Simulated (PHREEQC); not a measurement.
PHREEQC input (ion-association model, wateq4f.dat):

```
SOLUTION 1
  temp 25
  units mol/kgw
  pH 7 charge
  N(5) 0.54
  Ni 0.27
END
```

Output:

```
Initial solution 1.

-----------------------------Solution composition------------------------------

	Elements           Molality       Moles

	N(5)              5.400e-01   5.400e-01
	Ni                2.700e-01   2.700e-01

----------------------------Description of solution----------------------------

                                       pH  =   5.456      Charge balance
                                       pe  =   4.000
                        Activity of water  =   0.986
                 Ionic strength (mol/kgw)  =   8.100e-01
                       Mass of water (kg)  =   1.000e+00
                 Total alkalinity (eq/kg)  =  -1.968e-15
                       Temperature (°C)  =  25.00
                  Electrical balance (eq)  =   1.452e-13
 Percent error, 100*(Cat-|An|)/(Cat+|An|)  =   0.00
                               Iterations  =   6
                                  Total H  = 1.110124e+02
                                  Total O  = 5.712622e+01

----------------------------Distribution of species----------------------------

                                               Log       Log       Log    mole V
   Species          Molality    Activity  Molality  Activity     Gamma  cm³/mol

   H+              4.668e-06   3.498e-06    -5.331    -5.456    -0.125      0.00
   OH-             4.745e-09   2.823e-09    -8.324    -8.549    -0.226     (0)
   H2O             5.551e+01   9.862e-01     1.744    -0.006     0.000     18.07
H(0)          1.437e-22
   H2              7.187e-23   8.660e-23   -22.143   -22.062     0.081     (0)
N(5)          5.400e-01
   NO3-            5.400e-01   3.084e-01    -0.268    -0.511    -0.243     (0)
Ni            2.700e-01
   Ni+2            2.700e-01   9.136e-02    -0.569    -1.039    -0.471     (0)
   NiOH+           4.662e-06   3.556e-06    -5.331    -5.449    -0.118     (0)
   Ni(OH)2         6.028e-10   7.264e-10    -9.220    -9.139     0.081     (0)
   Ni(OH)3-        2.685e-15   2.048e-15   -14.571   -14.689    -0.118     (0)
O(0)          0.000e+00
   O2              0.000e+00   0.000e+00   -48.348   -48.267     0.081     (0)

------------------------------Saturation indices-------------------------------

  Phase               SI** log IAP   log K(298 K,   1 atm)

  Bunsenite        -2.58      9.87   12.45  NiO
  H2(g)           -18.91    -22.06   -3.15  H2
  H2O(g)           -1.52     -0.01    1.51  H2O
  Ni(OH)2          -0.94      9.86   10.80  Ni(OH)2
  O2(g)           -45.37    -48.27   -2.89  O2

**For a gas, SI = log10(fugacity). Fugacity = pressure * phi / 1 atm.
  For ideal gases, phi = 1.
```

No solid was allowed to form. Ionic strength above about 0.7 mol/kgw puts this run outside the model's range. Complexes and solids missing from the database can't appear. Rows of some solids may be left out of the saturation table. The pe isn't typed and stays at its default of 4, so the indices of metals, sulfur and redox gases mean little.
